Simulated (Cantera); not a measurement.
# Stirred combustor or abatement burner

A perfectly stirred reactor is fed with 2.85 % C₂H₄, 20.4 % O₂, 76.8 % N₂, equivalence ratio 0.42, at 500000 Pa; it is adiabatic with a 575 K inlet, and is followed from long to short residence time, starting on the burning branch (τ in s: 0.044, 0.022, 0.011, 0.0055, 0.0028, 0.0014, 0.00069, 0.00035, 0.00017, 8.7e-05, 4.3e-05, 2.2e-05, 1.1e-05).

Detailed kinetics in Cantera: GRI-Mech 3.0 (53 species, 325 reactions). GRI-Mech 3.0 was tuned for natural gas; its chemistry of ethylene as a main component is partial and can be far from experiment.

```json
[
 {"τ (s)": "0.044", "T (K)": "1646", "x C₂H₄": "8.91e-6", "x O₂": "0.118", "x CH₂CO": "5.72e-6", "x H₂O₂": "1.13e-7", "x C₂H": "3.90e-10"},
 {"τ (s)": "0.022", "T (K)": "1644", "x C₂H₄": "1.37e-5", "x O₂": "0.118", "x CH₂CO": "9.10e-6", "x H₂O₂": "1.56e-7", "x C₂H": "6.04e-10"},
 {"τ (s)": "0.011", "T (K)": "1641", "x C₂H₄": "2.09e-5", "x O₂": "0.118", "x CH₂CO": "1.43e-5", "x H₂O₂": "2.13e-7", "x C₂H": "9.09e-10"},
 {"τ (s)": "0.0055", "T (K)": "1636", "x C₂H₄": "3.17e-5", "x O₂": "0.119", "x CH₂CO": "2.24e-5", "x H₂O₂": "2.92e-7", "x C₂H": "1.32e-9"},
 {"τ (s)": "0.0028", "T (K)": "1629", "x C₂H₄": "4.75e-5", "x O₂": "0.119", "x CH₂CO": "3.45e-5", "x H₂O₂": "3.95e-7", "x C₂H": "1.85e-9"},
 {"τ (s)": "0.0014", "T (K)": "1616", "x C₂H₄": "7.27e-5", "x O₂": "0.120", "x CH₂CO": "5.36e-5", "x H₂O₂": "5.42e-7", "x C₂H": "2.49e-9"},
 {"τ (s)": "0.00069", "T (K)": "1596", "x C₂H₄": "0.000116", "x O₂": "0.121", "x CH₂CO": "8.50e-5", "x H₂O₂": "7.69e-7", "x C₂H": "3.19e-9"},
 {"τ (s)": "0.00035", "T (K)": "1562", "x C₂H₄": "0.000198", "x O₂": "0.123", "x CH₂CO": "0.000139", "x H₂O₂": "1.17e-6", "x C₂H": "3.73e-9"},
 {"τ (s)": "0.00017", "T (K)": "575", "x C₂H₄": "0.0285", "x O₂": "0.204", "x CH₂CO": "<1e-12", "x H₂O₂": "<1e-12", "x C₂H": "<1e-12"},
 {"τ (s)": "8.7e-5", "T (K)": "575", "x C₂H₄": "0.0285", "x O₂": "0.204", "x CH₂CO": "<1e-12", "x H₂O₂": "<1e-12", "x C₂H": "<1e-12"},
 {"τ (s)": "4.3e-5", "T (K)": "575", "x C₂H₄": "0.0285", "x O₂": "0.204", "x CH₂CO": "<1e-12", "x H₂O₂": "<1e-12", "x C₂H": "<1e-12"},
 {"τ (s)": "2.2e-5", "T (K)": "575", "x C₂H₄": "0.0285", "x O₂": "0.204", "x CH₂CO": "<1e-12", "x H₂O₂": "<1e-12", "x C₂H": "<1e-12"},
 {"τ (s)": "1.1e-5", "T (K)": "575", "x C₂H₄": "0.0285", "x O₂": "0.204", "x CH₂CO": "<1e-12", "x H₂O₂": "<1e-12", "x C₂H": "<1e-12"}
]
```
x: mole fraction; the columns are a selection and need not sum to one.
